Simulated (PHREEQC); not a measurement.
PHREEQC input (ion-association model, wateq4f.dat):

```
SOLUTION 1
  temp 85
  units mg/L
  pH 2.47
  pe 9.3
  Na 97.1
  K 676
  Ca 45.8
  Mg 0.595
  Cl 258
  S(6) 1120 as SO4
  F 5.7
  Cu(2) 45.8
  Zn 20.7
END
```

Output (species under 1e-12 mol/kgw left out):

```
Initial solution 1.

-----------------------------Solution composition------------------------------

	Elements           Molality       Moles

	Ca                1.145e-03   1.145e-03
	Cl                7.294e-03   7.294e-03
	Cu(2)             7.224e-04   7.224e-04
	F                 3.007e-04   3.007e-04
	K                 1.733e-02   1.733e-02
	Mg                2.453e-05   2.453e-05
	Na                4.233e-03   4.233e-03
	S(6)              1.169e-02   1.169e-02
	Zn                3.174e-04   3.174e-04

----------------------------Description of solution----------------------------

                                       pH  =   2.470
                                       pe  =   9.300
                        Activity of water  =   0.999
                 Ionic strength (mol/kgw)  =   3.271e-02
                       Mass of water (kg)  =   1.000e+00
                 Total alkalinity (eq/kg)  =  -9.122e-03
                       Temperature (°C)  =  85.00
                  Electrical balance (eq)  =   4.136e-03
 Percent error, 100*(Cat-|An|)/(Cat+|An|)  =   8.02
                               Iterations  =   6
                                  Total H  = 1.110216e+02
                                  Total O  = 5.555296e+01

----------------------------Distribution of species----------------------------

                                               Log       Log       Log    mole V
   Species          Molality    Activity  Molality  Activity     Gamma  cm³/mol

   H+              3.957e-03   3.388e-03    -2.403    -2.470    -0.067      0.00
   OH-             1.088e-10   8.926e-11    -9.963   -10.049    -0.086     (0)
   H2O             5.551e+01   9.992e-01     1.744    -0.000     0.000     18.60
Ca            1.145e-03
   Ca+2            8.044e-04   3.898e-04    -3.095    -3.409    -0.315     (0)
   CaSO4           3.179e-04   3.203e-04    -3.498    -3.494     0.003     (0)
   CaHSO4+         2.284e-05   1.887e-05    -4.641    -4.724    -0.083     (0)
   CaF+            2.193e-07   1.832e-07    -6.659    -6.737    -0.078     (0)
Cl            7.294e-03
   Cl-             7.221e-03   5.930e-03    -2.141    -2.227    -0.086     (0)
   CuCl+           5.406e-05   4.456e-05    -4.267    -4.351    -0.084     (0)
   ZnCl+           1.789e-05   1.475e-05    -4.747    -4.831    -0.084     (0)
   CuCl2           2.417e-07   2.435e-07    -6.617    -6.613     0.003     (0)
   ZnCl2           1.111e-07   1.119e-07    -6.954    -6.951     0.003     (0)
   ZnCl3-          1.219e-09   1.005e-09    -8.914    -8.998    -0.084     (0)
   CuCl3-          1.506e-11   1.241e-11   -10.822   -10.906    -0.084     (0)
   ZnCl4-2         9.269e-12   4.436e-12   -11.033   -11.353    -0.320     (0)
   ZnOHCl          5.868e-12   5.912e-12   -11.232   -11.228     0.003     (0)
Cu(2)         7.224e-04
   Cu+2            4.891e-04   2.420e-04    -3.311    -3.616    -0.306     (0)
   CuSO4           1.788e-04   1.801e-04    -3.748    -3.744     0.003     (0)
   CuCl+           5.406e-05   4.456e-05    -4.267    -4.351    -0.084     (0)
   CuCl2           2.417e-07   2.435e-07    -6.617    -6.613     0.003     (0)
   CuF+            1.418e-07   1.172e-07    -6.848    -6.931    -0.083     (0)
   CuOH+           8.657e-10   7.135e-10    -9.063    -9.147    -0.084     (0)
   Cu2(OH)2+2      6.809e-11   3.174e-11   -10.167   -10.498    -0.331     (0)
   CuCl3-          1.506e-11   1.241e-11   -10.822   -10.906    -0.084     (0)
F             3.007e-04
   HF              2.796e-04   2.817e-04    -3.553    -3.550     0.003     (0)
   F-              2.052e-05   1.683e-05    -4.688    -4.774    -0.086     (0)
   CaF+            2.193e-07   1.832e-07    -6.659    -6.737    -0.078     (0)
   CuF+            1.418e-07   1.172e-07    -6.848    -6.931    -0.083     (0)
   ZnF+            5.505e-08   4.548e-08    -7.259    -7.342    -0.083     (0)
   NaF             3.315e-08   3.340e-08    -7.479    -7.476     0.003     (0)
   HF2-            2.439e-08   2.000e-08    -7.613    -7.699    -0.086     (0)
   MgF+            1.938e-08   1.605e-08    -7.713    -7.795    -0.082     (0)
   H2F2            1.893e-08   1.907e-08    -7.723    -7.720     0.003     (0)
K             1.733e-02
   K+              1.662e-02   1.365e-02    -1.779    -1.865    -0.086     (0)
   KSO4-           7.093e-04   5.919e-04    -3.149    -3.228    -0.079     (0)
Mg            2.453e-05
   MgSO4           1.270e-05   1.279e-05    -4.896    -4.893     0.003     (0)
   Mg+2            1.181e-05   5.837e-06    -4.928    -5.234    -0.306     (0)
   MgF+            1.938e-08   1.605e-08    -7.713    -7.795    -0.082     (0)
Na            4.233e-03
   Na+             4.160e-03   3.448e-03    -2.381    -2.462    -0.081     (0)
   NaSO4-          7.340e-05   6.126e-05    -4.134    -4.213    -0.079     (0)
   NaF             3.315e-08   3.340e-08    -7.479    -7.476     0.003     (0)
S(6)          1.169e-02
   SO4-2           5.412e-03   2.583e-03    -2.267    -2.588    -0.321     (0)
   HSO4-           4.863e-03   4.027e-03    -2.313    -2.395    -0.082     (0)
   KSO4-           7.093e-04   5.919e-04    -3.149    -3.228    -0.079     (0)
   CaSO4           3.179e-04   3.203e-04    -3.498    -3.494     0.003     (0)
   CuSO4           1.788e-04   1.801e-04    -3.748    -3.744     0.003     (0)
   ZnSO4           9.012e-05   9.081e-05    -4.045    -4.042     0.003     (0)
   NaSO4-          7.340e-05   6.126e-05    -4.134    -4.213    -0.079     (0)
   CaHSO4+         2.284e-05   1.887e-05    -4.641    -4.724    -0.083     (0)
   MgSO4           1.270e-05   1.279e-05    -4.896    -4.893     0.003     (0)
   Zn(SO4)2-2      2.784e-06   1.298e-06    -5.555    -5.887    -0.331     (0)
Zn            3.174e-04
   Zn+2            2.064e-04   1.021e-04    -3.685    -3.991    -0.306     (0)
   ZnSO4           9.012e-05   9.081e-05    -4.045    -4.042     0.003     (0)
   ZnCl+           1.789e-05   1.475e-05    -4.747    -4.831    -0.084     (0)
   Zn(SO4)2-2      2.784e-06   1.298e-06    -5.555    -5.887    -0.331     (0)
   ZnCl2           1.111e-07   1.119e-07    -6.954    -6.951     0.003     (0)
   ZnF+            5.505e-08   4.548e-08    -7.259    -7.342    -0.083     (0)
   ZnOH+           1.766e-09   1.459e-09    -8.753    -8.836    -0.083     (0)
   ZnCl3-          1.219e-09   1.005e-09    -8.914    -8.998    -0.084     (0)
   ZnCl4-2         9.269e-12   4.436e-12   -11.033   -11.353    -0.320     (0)
   ZnOHCl          5.868e-12   5.912e-12   -11.232   -11.228     0.003     (0)

------------------------------Saturation indices-------------------------------

  Phase               SI** log IAP   log K(358 K,   1 atm)

  Antlerite       -11.85     -3.56    8.29  Cu3(OH)4SO4
  Atacamite        -7.10     -2.05    5.04  Cu2(OH)3Cl
  Bianchite        -4.80     -6.58   -1.78  ZnSO4:6H2O
  Brochantite     -17.57     -2.23   15.34  Cu4(OH)6SO4
  Brucite         -13.81     -0.29   13.51  Mg(OH)2
  Chalcanthite     -3.74     -6.21   -2.46  CuSO4:5H2O
  Cu(OH)2          -5.44      1.32    6.77  Cu(OH)2
  CuF2            -10.91    -13.16   -2.26  CuF2
  CuF2:2H2O        -8.17    -13.16   -5.00  CuF2:2H2O
  CuOCuSO4        -12.04     -4.88    7.16  CuO:CuSO4
  CuSO4            -6.99     -6.20    0.78  CuSO4
  Epsomite         -6.03     -7.82   -1.79  MgSO4:7H2O
  Fluorite         -2.76    -12.96  -10.20  CaF2
  Goslarite        -5.03     -6.58   -1.55  ZnSO4:7H2O
  Gypsum           -1.23     -6.00   -4.77  CaSO4:2H2O
  H2(g)           -23.54    -26.91   -3.37  H2
  H2O(g)           -0.22     -0.00    0.22  H2O
  Halite           -6.38     -4.69    1.69  NaCl
  Langite         -14.16     -2.24   11.93  Cu4(OH)6SO4:H2O
  Melanothallite  -10.29     -8.07    2.22  CuCl2
  Mirabilite       -8.73     -7.52    1.22  Na2SO4:10H2O
  O2(g)           -19.34    -22.45   -3.11  O2
  Portlandite     -17.46      1.53   18.99  Ca(OH)2
  Tenorite         -4.43      1.32    5.75  CuO
  Thenardite       -7.26     -7.51   -0.25  Na2SO4
  Zincite(c)       -7.51      0.95    8.46  ZnO
  Zincosite        -7.23     -6.58    0.65  ZnSO4
  Zn(OH)2-a       -11.50      0.95   12.45  Zn(OH)2
  Zn(OH)2-b       -10.80      0.95   11.75  Zn(OH)2
  Zn(OH)2-c       -11.25      0.95   12.20  Zn(OH)2
  Zn(OH)2-e       -10.55      0.95   11.50  Zn(OH)2
  Zn(OH)2-g       -10.76      0.95   11.71  Zn(OH)2
  Zn2(OH)2SO4     -13.13     -5.63    7.50  Zn2(OH)2SO4
  Zn2(OH)3Cl      -18.00     -2.80   15.20  Zn2(OH)3Cl
  Zn3O(SO4)2      -23.62    -12.21   11.41  ZnO:2ZnSO4
  Zn4(OH)6SO4     -32.13     -3.73   28.40  Zn4(OH)6SO4
  Zn5(OH)8Cl2     -43.15     -4.65   38.50  Zn5(OH)8Cl2
  ZnCl2           -13.33     -8.44    4.88  ZnCl2
  ZnF2            -10.41    -13.54   -3.13  ZnF2
  ZnMetal         -43.83    -22.59   21.24  Zn
  ZnO(a)          -10.36      0.95   11.31  ZnO
  ZnSO4:H2O        -4.70     -6.58   -1.88  ZnSO4:H2O

**For a gas, SI = log10(fugacity). Fugacity = pressure * phi / 1 atm.
  For ideal gases, phi = 1.
```

Precipitation was switched off in this run. Species that the database lacks are ignored. At this temperature some constants are extrapolated from 25 °C, and those without enthalpy data are left unchanged. Rows of some solids may be left out of the saturation table. Solids whose constants lack an enthalpy keep their 25 °C log K in the table.
